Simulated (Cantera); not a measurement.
Input: 1 mol Si, 1.5 mol CO₂, a varied amount of N₂, at 14.0 Pa.

Equilibrium computed with Cantera from the NASA thermochemical tables; the gas is ideal and each condensed phase is pure. Candidate condensed phases: C, Si, SiC, SiO₂, Si₂N₂O, Si₃N₄; 34 gas species. N₂ is the only nitrogen source here; it is nearly inert below about 1500 K, so the nitride shown seldom forms there in practice. Mutual solubility and eutectic melting of coexisting phases are not modelled. The tables hold silica as quartz up to 1696 K and as liquid above; real silica turns to tridymite and cristobalite and melts near 1996 K. Kinetics and transport are ignored.

Stable condensed phases, one row left out:

```
T in K \ n(N₂) in mol
          29  48  81 130 220 370 620
   2173    A   A   A   A   A   A   A
   2073    A   A   A   A   A   A   A
   1973    A   A   A   A   A   A   A
   1873    A   A   A   A   A   A   A
   1773    B   B   B   B   A   A   A
   1673    B   B   B   B   B   B   B
   1573    B   B   B   B   B   B   B
   1473    B   B   B   B   B   B   B
   1373    C   C   B   B   B   B   B
   1173    C   C   C   C   C   C   C
   1073    C   C   C   C   C   C   C
```

A: gas only; B: SiO₂; C: SiO₂ + Si₂N₂O.

Question: Give the row for 1273 K.

Answer: 29: SiO₂ + Si₂N₂O; 48: SiO₂ + Si₂N₂O; 81: SiO₂ + Si₂N₂O; 130: SiO₂ + Si₂N₂O; 220: SiO₂ + Si₂N₂O; 370: SiO₂ + Si₂N₂O; 620: SiO₂ + Si₂N₂O.
